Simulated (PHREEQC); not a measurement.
PHREEQC input (ion-association model, wateq4f.dat):

```
SOLUTION 1
  temp 15
  units mol/kgw
  pH 7 charge
  F 0.1862
  N(-3) 0.0604
  Si 0.0022
END
```

Output:

```
Initial solution 1.

-----------------------------Solution composition------------------------------

	Elements           Molality       Moles

	F                 1.862e-01   1.862e-01
	N(-3)             6.040e-02   6.040e-02
	Si                2.200e-03   2.200e-03

----------------------------Description of solution----------------------------

                                       pH  =   2.825      Charge balance
                                       pe  =   4.000
                        Activity of water  =   0.996
                 Ionic strength (mol/kgw)  =   6.437e-02
                       Mass of water (kg)  =   1.000e+00
                 Total alkalinity (eq/kg)  =  -1.258e-01
                       Temperature (°C)  =  15.00
                  Electrical balance (eq)  =  -3.776e-15
 Percent error, 100*(Cat-|An|)/(Cat+|An|)  =  -0.00
                               Iterations  =  15
                                  Total H  = 1.113710e+02
                                  Total O  = 5.550622e+01

----------------------------Distribution of species----------------------------

                                               Log       Log       Log    mole V
   Species          Molality    Activity  Molality  Activity     Gamma  cm³/mol

   H+              1.768e-03   1.495e-03    -2.752    -2.825    -0.073      0.00
   OH-             3.770e-12   3.004e-12   -11.424   -11.522    -0.099     (0)
   H2O             5.551e+01   9.965e-01     1.744    -0.002     0.000     18.03
F             1.862e-01
   HF              6.855e-02   6.957e-02    -1.164    -1.158     0.006     (0)
   F-              4.644e-02   3.700e-02    -1.333    -1.432    -0.099     (0)
   H2F2            1.768e-02   1.794e-02    -1.753    -1.746     0.006     (0)
   HF2-            1.133e-02   9.025e-03    -1.946    -2.045    -0.099     (0)
   SiF6-2          2.200e-03   9.606e-04    -2.658    -3.017    -0.360     (0)
H(0)          3.457e-17
   H2              1.728e-17   1.754e-17   -16.762   -16.756     0.006     (0)
N(-3)         6.040e-02
   NH4+            6.040e-02   4.889e-02    -1.219    -1.311    -0.092     (0)
   NH3             8.963e-09   8.963e-09    -8.048    -8.048     0.000     (0)
O(0)          0.000e+00
   O2              0.000e+00   0.000e+00   -62.217   -62.211     0.006     (0)
Si            2.200e-03
   SiF6-2          2.200e-03   9.606e-04    -2.658    -3.017    -0.360     (0)
   H4SiO4          1.854e-14   1.881e-14   -13.732   -13.726     0.006     (0)
   H3SiO4-         1.595e-21   1.280e-21   -20.797   -20.893    -0.096     (0)
   H2SiO4-2        6.553e-32   2.916e-32   -31.184   -31.535    -0.352     (0)

------------------------------Saturation indices-------------------------------

  Phase               SI** log IAP   log K(288 K,   1 atm)

  Chalcedony      -10.05    -13.72   -3.67  SiO2
  Cristobalite    -10.00    -13.72   -3.73  SiO2
  H2(g)           -13.65    -16.76   -3.11  H2
  H2O(g)           -1.78     -0.00    1.78  H2O
  NH3(g)          -10.03     -8.05    1.98  NH3
  O2(g)           -59.40    -62.21   -2.81  O2
  Quartz           -9.59    -13.72   -4.13  SiO2
  Silicagel       -10.59    -13.72   -3.13  SiO2
  SiO2(a)         -10.93    -13.72   -2.80  SiO2

**For a gas, SI = log10(fugacity). Fugacity = pressure * phi / 1 atm.
  For ideal gases, phi = 1.
```

No solid was allowed to form. wateq4f.dat counts part of the HF as a dimer, H2F2, which phreeqc.dat doesn't know; its constant is uncertain. SiF6-2 is the database's only silicon fluoride. Rows of some solids may be left out of the saturation table. The pe isn't typed and stays at its default of 4, so the indices of metals, sulfur and redox gases mean little. Solids whose constants lack an enthalpy keep their 25 °C log K in the table.
